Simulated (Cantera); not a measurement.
A Cantera script and its output.

```python
import numpy as np
import cantera as ct

gas = ct.Solution("gri30.yaml")
gas.TPX = 1175, 1400000, {'C2H4': 0.0046, 'O2': 0.026, 'N2': 1}
reactor = ct.IdealGasConstPressureReactor(gas, energy="off", clone=False)
net = ct.ReactorNet([reactor])
net.rtol, net.atol = 1e-08, 1e-18
show = ['C2H4', 'O2', 'CH2O', 'HCO', 'HO2', 'O']
times = np.geomspace(3e-05, 8, 14)

steps = ct.SolutionArray(gas, extra=["t"])
rows = []
print(f"{'t/s':>10s}{'T/K':>9s}{'P/Pa':>11s}" + "".join(f"{s:>11s}" for s in show))
for t in times:
    while net.time < t:
        t_next = net.step()
        steps.append(gas.state, t=t_next)
    rows.append([np.interp(t, steps.t, y) for y in (steps.T, steps.P, *steps(*show).X.T)])
    print(f"{t:10.3e}{rows[-1][0]:9.1f}{rows[-1][1]:11.4g}" + "".join(f"{x:11.3e}" for x in rows[-1][2:]))
rate = np.gradient(steps.T, steps.t)
print("integrator steps:", len(steps.t))
if steps.T.max() > steps.T[0] + 200:
    print(f"time of steepest temperature rise: {steps.t[rate.argmax()]:.4e} s")
gas.TPX = 1175, 1400000, {'C2H4': 0.0046, 'O2': 0.026, 'N2': 1}
gas.equilibrate("TP")
print(f"equilibrium (TP): T = {gas.T:.1f} K  " + "  ".join(f"{s} {gas[s].X[0]:.3e}" for s in show))
```

Result:

```
       t/s      T/K       P/Pa       C2H4         O2       CH2O        HCO        HO2          O
 3.000e-05   1175.0    1.4e+06  4.463e-03  2.523e-02  5.379e-13  8.431e-16  2.790e-12  8.900e-15
 7.843e-05   1175.0    1.4e+06  4.463e-03  2.523e-02  1.686e-12  1.045e-15  8.318e-12  1.104e-14
 2.051e-04   1175.0    1.4e+06  4.463e-03  2.523e-02  6.230e-12  1.623e-15  2.766e-11  1.723e-14
 5.361e-04   1175.0    1.4e+06  4.463e-03  2.523e-02  3.076e-11  3.739e-15  1.191e-10  4.011e-14
 1.402e-03   1175.0    1.4e+06  4.463e-03  2.523e-02  2.905e-10  2.153e-14  1.001e-09  2.337e-13
 3.665e-03   1175.0    1.4e+06  4.463e-03  2.523e-02  2.956e-08  2.221e-12  9.397e-08  2.396e-11
 9.581e-03   1175.0    1.4e+06  1.453e-05  1.500e-02  4.575e-06  5.071e-10  9.990e-06  4.956e-07
 2.505e-02   1175.0    1.4e+06  2.801e-09  1.391e-02  7.180e-08  1.236e-11  4.973e-06  3.546e-07
 6.549e-02   1175.0    1.4e+06  7.357e-15  1.287e-02  2.677e-10  2.240e-12  3.229e-06  1.804e-07
 1.712e-01   1175.0    1.4e+06  1.157e-18  1.214e-02  1.424e-13  1.724e-13  1.465e-06  5.027e-08
 4.477e-01   1175.0    1.4e+06  9.781e-20  1.189e-02  1.696e-15  4.815e-15  4.095e-07  8.070e-09
 1.170e+00   1175.0    1.4e+06  4.360e-21  1.184e-02  9.126e-18  1.970e-17  3.772e-08  6.933e-10
 3.060e+00   1175.0    1.4e+06  2.755e-25  1.184e-02  3.148e-20  2.710e-23  6.772e-10  4.771e-10
 8.000e+00   1175.0    1.4e+06  1.678e-25  1.184e-02  1.975e-20  1.467e-23  6.750e-10  4.274e-10
integrator steps: 2574
equilibrium (TP): T = 1175.0 K  C2H4 1.528e-60  O2 1.182e-02  CH2O 2.418e-25  HCO 1.044e-23  HO2 6.740e-10  O 4.270e-10
```

Cantera simulation using GRI-Mech 3.0 (53 species, 325 reactions); the numbers are that mechanism's predictions, not measurements. GRI-Mech 3.0 was tuned for natural gas; its chemistry of ethylene as a main component is partial and can be far from experiment. The pressure lies above the range GRI-Mech 3.0 was tuned for (to about 10 atm).
